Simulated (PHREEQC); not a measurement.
Solution (25 °C): 2.8 mmol/kgw KHCO3, 0.52 mmol/kgw K2HPO4 and 0.052 mmol/kgw NaCl. Closed to the air; pH follows from the charge balance.

Equilibrium calculation in PHREEQC: ion-association model, wateq4f.dat.

The pH is 8.43. The ionic strength comes out as 0.00443 mol/kgw. The total alkalinity comes out as 3.32 meq/kg.

```json
[
 {"species": "K+", "molality": "0.00384", "activity": "0.00357", "log γ": "-0.031"},
 {"species": "HCO3-", "molality": "0.00274", "activity": "0.00255", "log γ": "-0.030"},
 {"species": "HPO4-2", "molality": "0.000493", "activity": "0.000372", "log γ": "-0.122"},
 {"species": "Cl-", "molality": "5.20e-5", "activity": "4.84e-5", "log γ": "-0.031"},
 {"species": "Na+", "molality": "5.19e-5", "activity": "4.83e-5", "log γ": "-0.031"},
 {"species": "CO3-2", "molality": "4.24e-5", "activity": "3.20e-5", "log γ": "-0.121"},
 {"species": "H2PO4-", "molality": "2.40e-5", "activity": "2.24e-5", "log γ": "-0.030"},
 {"species": "CO2", "molality": "2.14e-5", "activity": "2.14e-5", "log γ": "0.000"},
 {"species": "OH-", "molality": "2.88e-6", "activity": "2.68e-6", "log γ": "-0.032"},
 {"species": "KHPO4-", "molality": "2.78e-6", "activity": "2.59e-6", "log γ": "-0.030"},
 {"species": "PO4-3", "molality": "8.47e-8", "activity": "4.49e-8", "log γ": "-0.275"},
 {"species": "NaHCO3", "molality": "6.92e-8", "activity": "6.93e-8", "log γ": "0.000"},
 {"species": "NaHPO4-", "molality": "3.76e-8", "activity": "3.50e-8", "log γ": "-0.030"},
 {"species": "NaCO3-", "molality": "3.09e-8", "activity": "2.88e-8", "log γ": "-0.030"},
 {"species": "H+", "molality": "3.98e-9", "activity": "3.73e-9", "log γ": "-0.028"}
]
```

No solid was allowed to form. Complexes and solids missing from the database can't appear. H3PO4, which wateq4f.dat lacks, is added to it with the constant of phreeqc.dat.
